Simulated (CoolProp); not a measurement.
A single-stage vapour-compression cycle with the fluid: evaporating at 300.15 K (dew point), condensing at 359.15 K (bubble point), superheat 10 K, subcooling 2 K, compressor efficiency 0.7, no pressure losses. The same conditions are run with several fluids, on thermodynamics alone (safety and materials aside).

Values from CoolProp's reference Helmholtz-energy equation of state of each fluid (acetone: Lemmon 2006; propyne: Polt 1992; R1234ze(Z): Akasaka 2019; cyclopropane: Polt 1992; n-pentane: Thol 2019; CF3OCH3 (HFE-143m): Akasaka 2012). The equations of Platzer and Polt are older, rougher fits.

```tsv
fluid	cooling COP	pressure ratio	discharge temperature (K)	refrigerating effect (kJ/kg)	volumetric capacity (kJ/m³)
acetone	3.03	7.64	409.1	419	323
propyne	[?]	4.12	399.9	[?]	[?]
R1234ze(Z)	2.68	5.20	[?]	135	1220
cyclopropane	2.57	[?]	394.2	270	3820
n-pentane	[?]	[?]	365.3	241	512
CF3OCH3 (HFE-143m)	2.15	4.12	377.8	93.1	[?]
```

Problem. What belongs in the gaps?

Solution. 
- propyne, cooling COP: 2.65
- propyne, refrigerating effect (kJ/kg): 325
- propyne, volumetric capacity (kJ/m³): 3460
- R1234ze(Z), discharge temperature (K): 379.4
- cyclopropane, pressure ratio: 3.71
- n-pentane, cooling COP: 2.71
- n-pentane, pressure ratio: 5.81
- CF3OCH3 (HFE-143m), volumetric capacity (kJ/m³): 2560
